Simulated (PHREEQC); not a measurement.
Predominance of Mn at 40 °C: total Mn 1e-05 mol/kgw, in an inert sodium salt; pH is set by adding NaOH or an inert acid, and the ionic strength runs from 0.010 to 0.44 mol/kgw over the map. No CO2 enters from the air. The second axis is log10 of total C(4) in mol/kgw; Mn is present as Mn(2), closed to oxygen. Only these solids could form: Rhodochrosite, Pyrochroite.  Each point names the form that holds most of the Mn.

Computed with PHREEQC (ion-association model, wateq4f.dat).

```
log total C(4) | pH from 1 to 9 in steps of 0.5
    -1 | a a a a a a a a a a c c b b b b b
 -1.42 | a a a a a a a a a a a a b b b b b
 -1.83 | a a a a a a a a a a a a b b b b b
 -2.25 | a a a a a a a a a a a a a b b b b
 -2.67 | a a a a a a a a a a a a a b b b b
 -3.08 | a a a a a a a a a a a a a a b b b
  -3.5 | a a a a a a a a a a a a a a a b b
 -3.92 | a a a a a a a a a a a a a a a a b
 -4.33 | a a a a a a a a a a a a a a a a a
 -4.75 | a a a a a a a a a a a a a a a a a
 -5.17 | a a a a a a a a a a a a a a a a a
 -5.58 | a a a a a a a a a a a a a a a a a
    -6 | a a a a a a a a a a a a a a a a a
```

Key: a = Mn+2, b = Rhodochrosite (solid), c = MnHCO3+.

Phases and species missing from the database can't appear, and slow reactions may keep a real system off this map. At this temperature some constants are extrapolated from 25 °C, and those without enthalpy data are left unchanged.
